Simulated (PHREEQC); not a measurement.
Part of a PHREEQC output (ion-association model, wateq4f.dat) (species under 1e-09 mol/kgw left out):

```
Initial solution 1.

-----------------------------Solution composition------------------------------

	Elements           Molality       Moles

	Ca                1.350e-02   1.350e-02
	Cl                1.210e-02   1.210e-02
	K                 2.040e-03   2.040e-03
	Li                4.850e-04   4.850e-04
	Mg                8.510e-03   8.510e-03
	Mn(2)             7.160e-05   7.160e-05
	Na                2.080e-03   2.080e-03
	S(6)              1.810e-02   1.810e-02
	Zn                9.860e-06   9.860e-06

----------------------------Description of solution----------------------------

                                       pH  =   3.550
                                       pe  =  12.000
                        Activity of water  =   0.999
                 Ionic strength (mol/kgw)  =   6.189e-02
                       Mass of water (kg)  =   1.000e+00
                 Total alkalinity (eq/kg)  =  -4.895e-04
                       Temperature (°C)  =  20.00
                  Electrical balance (eq)  =   9.774e-04
 Percent error, 100*(Cat-|An|)/(Cat+|An|)  =   1.39
                               Iterations  =   5
                                  Total H  = 1.110129e+02
                                  Total O  = 5.557862e+01

----------------------------Distribution of species----------------------------

                                               Log       Log       Log    mole V
   Species          Molality    Activity  Molality  Activity     Gamma  cm³/mol

   H+              3.331e-04   2.818e-04    -3.477    -3.550    -0.073      0.00
   H2O             5.551e+01   9.991e-01     1.744    -0.000     0.000     18.05
Ca            1.350e-02
   Ca+2            9.556e-03   4.295e-03    -2.020    -2.367    -0.347     (0)
   CaSO4           3.936e-03   3.993e-03    -2.405    -2.399     0.006     (0)
   CaHSO4+         7.667e-06   6.213e-06    -5.115    -5.207    -0.091     (0)
Cl            1.210e-02
   Cl-             1.210e-02   9.678e-03    -1.917    -2.014    -0.097     (0)
   MnCl+           1.155e-06   9.399e-07    -5.938    -6.027    -0.089     (0)
   ZnCl+           7.522e-08   6.046e-08    -7.124    -7.219    -0.095     (0)
   MnCl2           3.914e-09   3.971e-09    -8.407    -8.401     0.006     (0)
K             2.040e-03
   K+              1.979e-03   1.583e-03    -2.704    -2.800    -0.097     (0)
   KSO4-           6.082e-05   4.974e-05    -4.216    -4.303    -0.087     (0)
Li            4.850e-04
   Li+             4.748e-04   3.908e-04    -3.324    -3.408    -0.084     (0)
   LiSO4-          1.024e-05   8.335e-06    -4.990    -5.079    -0.089     (0)
Mg            8.510e-03
   Mg+2            5.837e-03   2.698e-03    -2.234    -2.569    -0.335     (0)
   MgSO4           2.673e-03   2.711e-03    -2.573    -2.567     0.006     (0)
Mn(2)         7.160e-05
   Mn+2            5.191e-05   2.384e-05    -4.285    -4.623    -0.338     (0)
   MnSO4           1.853e-05   1.880e-05    -4.732    -4.726     0.006     (0)
   MnCl+           1.155e-06   9.399e-07    -5.938    -6.027    -0.089     (0)
   MnCl2           3.914e-09   3.971e-09    -8.407    -8.401     0.006     (0)
Na            2.080e-03
   Na+             2.032e-03   1.651e-03    -2.692    -2.782    -0.090     (0)
   NaSO4-          4.787e-05   3.914e-05    -4.320    -4.407    -0.087     (0)
S(6)          1.810e-02
   SO4-2           1.119e-02   4.886e-03    -1.951    -2.311    -0.360     (0)
   CaSO4           3.936e-03   3.993e-03    -2.405    -2.399     0.006     (0)
   MgSO4           2.673e-03   2.711e-03    -2.573    -2.567     0.006     (0)
   HSO4-           1.487e-04   1.203e-04    -3.828    -3.920    -0.092     (0)
   KSO4-           6.082e-05   4.974e-05    -4.216    -4.303    -0.087     (0)
   NaSO4-          4.787e-05   3.914e-05    -4.320    -4.407    -0.087     (0)
   MnSO4           1.853e-05   1.880e-05    -4.732    -4.726     0.006     (0)
   LiSO4-          1.024e-05   8.335e-06    -4.990    -5.079    -0.089     (0)
   CaHSO4+         7.667e-06   6.213e-06    -5.115    -5.207    -0.091     (0)
   ZnSO4           3.154e-06   3.199e-06    -5.501    -5.495     0.006     (0)
   Zn(SO4)2-2      3.065e-07   1.321e-07    -6.514    -6.879    -0.365     (0)
Zn            9.860e-06
   Zn+2            6.324e-06   2.904e-06    -5.199    -5.537    -0.338     (0)
   ZnSO4           3.154e-06   3.199e-06    -5.501    -5.495     0.006     (0)
   Zn(SO4)2-2      3.065e-07   1.321e-07    -6.514    -6.879    -0.365     (0)
   ZnCl+           7.522e-08   6.046e-08    -7.124    -7.219    -0.095     (0)

------------------------------Saturation indices-------------------------------

  Phase               SI** log IAP   log K(293 K,   1 atm)

  Bianchite        -6.09     -7.85   -1.76  ZnSO4:6H2O
  Birnessite      -10.02     33.58   43.60  MnO2
  Brucite         -12.65      4.53   17.18  Mg(OH)2
  Epsomite         -2.71     -4.88   -2.18  MgSO4:7H2O
  Goslarite        -5.85     -7.85   -2.00  ZnSO4:7H2O
  Gypsum           -0.10     -4.68   -4.58  CaSO4:2H2O
  H2(g)           -31.10    -34.23   -3.13  H2
  H2O(g)           -1.64     -0.00    1.64  H2O
  Halite           -6.37     -4.80    1.57  NaCl
  Hausmannite     -23.76     38.53   62.29  Mn3O4
  Manganite        -7.31     18.03   25.34  MnOOH
  Mirabilite       -6.53     -7.88   -1.35  Na2SO4:10H2O
  MnCl2:4H2O      -11.15     -8.65    2.49  MnCl2:4H2O
  MnSO4            -9.80     -6.93    2.86  MnSO4
  Nsutite          -8.99     33.58   42.56  MnO2
  O2(g)           -22.71    -25.57   -2.85  O2
  Portlandite     -18.46      4.73   23.19  Ca(OH)2
  Pyrochroite     -12.72      2.48   15.20  Mn(OH)2
  Pyrolusite       -8.62     33.58   42.19  MnO2
  Thenardite       -7.70     -7.88   -0.17  Na2SO4
  Zincite(c)       -9.85      1.56   11.41  ZnO
  Zincosite       -11.10     -7.85    3.25  ZnSO4
  Zn(OH)2-a       -10.89      1.56   12.45  Zn(OH)2
  Zn(OH)2-b       -10.19      1.56   11.75  Zn(OH)2
  Zn(OH)2-c       -10.64      1.56   12.20  Zn(OH)2
  Zn(OH)2-e        -9.94      1.56   11.50  Zn(OH)2
  Zn(OH)2-g       -10.15      1.56   11.71  Zn(OH)2
  Zn2(OH)2SO4     -13.79     -6.29    7.50  Zn2(OH)2SO4
  Zn2(OH)3Cl      -17.64     -2.44   15.20  Zn2(OH)3Cl
  Zn3O(SO4)2      -33.93    -14.13   19.80  ZnO:2ZnSO4
  Zn4(OH)6SO4     -31.56     -3.16   28.40  Zn4(OH)6SO4
  Zn5(OH)8Cl2     -41.82     -3.32   38.50  Zn5(OH)8Cl2
  ZnCl2           -16.81     -9.57    7.25  ZnCl2
  ZnMetal         -55.75    -29.54   26.22  Zn
  ZnO(a)           -9.75      1.56   11.31  ZnO
  ZnSO4:H2O        -7.41     -7.85   -0.44  ZnSO4:H2O

**For a gas, SI = log10(fugacity). Fugacity = pressure * phi / 1 atm.
  For ideal gases, phi = 1.
```

**Question.** What share of the Mn does its main species hold, and what mean charge does dissolved Mn carry?

**Answer.** Mn+2 holds 73 % of the Mn; over all its species the charge per Mn is 1.47.

No solid was allowed to form. Complexes and solids missing from the database can't appear. Rows of some solids may be left out of the saturation table.
